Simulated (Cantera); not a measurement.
An adiabatic, constant-volume homogeneous reactor starts with 5.31 % C2H4, 19.9 % O2, 74.8 % N2, at 1050 K and 750 Torr.

Cantera simulation using GRI-Mech 3.0 (53 species, 325 reactions); the numbers are that mechanism's predictions, not measurements. GRI-Mech 3.0 was tuned for natural gas; its chemistry of ethylene as a main component is partial and can be far from experiment.

**Question.** Predict: time of steepest temperature rise; temperature at 4.00 s; equilibrium temperature; x(O2) at 4.00 s; x(H2O) at 4.00 s; x(NO) at 4.00 s; x(OH) at 4.00 s; x(NO2) at 4.00 s.

**Answer.** 
| Quantity | Value |
|---|---|
| time of steepest temperature rise | 32.5 ms |
| temperature at 4.00 s | 2776 K |
| equilibrium temperature | 2776 K |
| x(O2) at 4.00 s | 0.0424 (gas-phase equilibrium 0.0424) |
| x(H2O) at 4.00 s | 0.0886 (gas-phase equilibrium 0.0886) |
| x(NO) at 4.00 s | 0.0153 (gas-phase equilibrium 0.0153) |
| x(OH) at 4.00 s | 0.0155 (gas-phase equilibrium 0.0155) |
| x(NO2) at 4.00 s | 7.79e-6 (gas-phase equilibrium 7.79e-6) |
